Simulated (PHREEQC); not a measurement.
Part of a PHREEQC output (ion-association model, phreeqc.dat) (species under 1e-09 mol/kgw left out):

```
Initial solution 1.

-----------------------------Solution composition------------------------------

	Elements           Molality       Moles

	B                 9.500e-05   9.500e-05
	K                 4.200e-04   4.200e-04
	N(5)              4.200e-04   4.200e-04
	S(6)              2.800e-04   2.800e-04

----------------------------Description of solution----------------------------

                                       pH  =   3.278      Charge balance
                                       pe  =   4.000
    Specific Conductance (µS/cm,  25°C)  = 286
                        Density (g/cm³)  =   0.99709
                               Volume (L)  =   1.00299
                        Activity of water  =   1.000
                 Ionic strength (mol/kgw)  =   1.234e-03
                       Mass of water (kg)  =   1.000e+00
                 Total alkalinity (eq/kg)  =  -5.600e-04
                       Temperature (°C)  =  25.00
                  Electrical balance (eq)  =   2.407e-12
 Percent error, 100*(Cat-|An|)/(Cat+|An|)  =   0.00
                               Iterations  =   6
                                  Total H  = 1.110133e+02
                                  Total O  = 5.550888e+01

----------------------------Distribution of species----------------------------

                                               Log       Log       Log    mole V
   Species          Molality    Activity  Molality  Activity     Gamma  cm³/mol

   H+              5.478e-04   5.277e-04    -3.261    -3.278    -0.016      0.00
   H2O             5.551e+01   1.000e+00     1.744    -0.000     0.000     18.07
B             9.500e-05
   H3BO3           9.500e-05   9.503e-05    -4.022    -4.022     0.000     39.23
K             4.200e-04
   K+              4.193e-04   4.030e-04    -3.377    -3.395    -0.017      9.01
   KSO4-           6.728e-07   6.471e-07    -6.172    -6.189    -0.017     34.11
N(5)          4.200e-04
   NO3-            4.200e-04   4.036e-04    -3.377    -3.394    -0.017     29.49
S(6)          2.800e-04
   SO4-2           2.671e-04   2.285e-04    -3.573    -3.641    -0.068     14.53
   HSO4-           1.220e-05   1.172e-05    -4.914    -4.931    -0.017     40.28
   KSO4-           6.728e-07   6.471e-07    -6.172    -6.189    -0.017     34.11

------------------------------Saturation indices-------------------------------

  Phase               SI** log IAP   log K(298 K,   1 atm)

  H2(g)           -14.60    -17.71   -3.10  H2
  H2O(g)           -1.50     -0.00    1.50  H2O
  O2(g)           -54.08    -56.97   -2.89  O2

**For a gas, SI = log10(fugacity). Fugacity = pressure * phi / 1 atm.
  For ideal gases, phi = 1.
```

Question: What share of the S does its main species hold, and what mean charge does dissolved S carry?

Answer: SO4-2 holds 95 % of the S; over all its species the charge per S is -1.95.

Precipitation was switched off in this run. Complexes and solids missing from the database can't appear. Rows of some solids may be left out of the saturation table. The pe isn't typed and stays at its default of 4, so the indices of metals, sulfur and redox gases mean little.
